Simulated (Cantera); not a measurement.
Predominance diagram of Cr at 777 °C against the partial pressures of O₂ and N₂ (log10, bar). Cantera with NASA thermochemical tables; ideal gases at 1 bar, condensed phases pure. Candidates: Cr(s), CrN(s), Cr₂N(s), Cr₂O₃(s). Only these pure phases compete in this equilibrium. 

### Question
Which phase is stable at these pairs, and which metal-bearing vapour leads over it? (-30.6, -1.1); (-29.1, -5.4); (-10.5, -2.1); (-29.1, -2.1); (-10.5, -9.6); (-11.9, -10.7); (-27.7, -7.5)

### Answer
```csv
log p(O₂),log p(N₂),phase,chief vapour,log p (bar)
-30.6,-1.1,CrN(s),Cr,-13.3
-29.1,-5.4,Cr(s),Cr,-12.1
-10.5,-2.1,Cr₂O₃(s),CrO₃,-18.2
-29.1,-2.1,CrN(s),Cr,-12.8
-10.5,-9.6,Cr₂O₃(s),CrO₃,-18.2
-11.9,-10.7,Cr₂O₃(s),CrO₂,-18.7
-27.7,-7.5,Cr₂O₃(s),Cr,-12.6
```
